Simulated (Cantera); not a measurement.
# TiN + C + N2 (sublimation and decomposition of ceramics)

Input: 1 mol TiN, 0.011 mol C, 0.014 mol N2, held at 10.0 Torr.

Method: chemical equilibrium by Gibbs-energy minimisation in Cantera with the NASA 1993 tables (ideal gas, pure condensed phases). Candidate condensed phases: C, Ti, TiC, TiN; 13 gas species. Mutual solubility and eutectic melting of coexisting phases are not modelled. TiN, TiC: taken at fixed stoichiometry. Condensed phases not in the tables: solid solutions among these carbides, nitrides and lower oxides. Equilibrium is a limit: real reactors are often held back by kinetics, nucleation or transport.

At 1177 °C the condensed part is C(graphite) + TiN(s). From 1327 °C to 2377 °C the condensed part is TiC(s) + TiN(s). From 2527 °C to 2677 °C the condensed part is TiC(s).

```csv
T (°C),x N2,x Ti,x CN,x N,x C,n C(graphite),n TiN(s),n TiC(s)
1177,1.00,<1e-12,2.35e-10,<1e-12,<1e-12,0.0110,1.00,0
1327,1.00,5.65e-12,4.33e-9,5.79e-12,<1e-12,0,0.989,0.0110
1477,1.00,9.37e-10,2.80e-8,1.27e-10,1.16e-12,0,0.989,0.0110
1627,1.00,6.83e-8,1.35e-7,1.71e-9,2.58e-11,0,0.989,0.0110
1777,1.000,2.62e-6,5.18e-7,1.58e-8,3.66e-10,0,0.989,0.0110
1927,1.000,6.06e-5,1.66e-6,1.08e-7,3.63e-9,0,0.989,0.0110
2077,0.999,0.000929,4.58e-6,5.77e-7,2.69e-8,0,0.989,0.0110
2227,0.990,0.0102,1.11e-5,2.52e-6,1.56e-7,0,0.989,0.0110
2377,0.912,0.0882,2.28e-5,8.97e-6,7.20e-7,0,0.987,0.0110
2527,0.342,0.658,2.50e-5,1.77e-5,2.56e-6,0,0,0.0110
2677,0.342,0.658,0.000255,5.08e-5,4.86e-5,0,0,0.0105
```
x: gas mole fraction; n: condensed amount in mol.
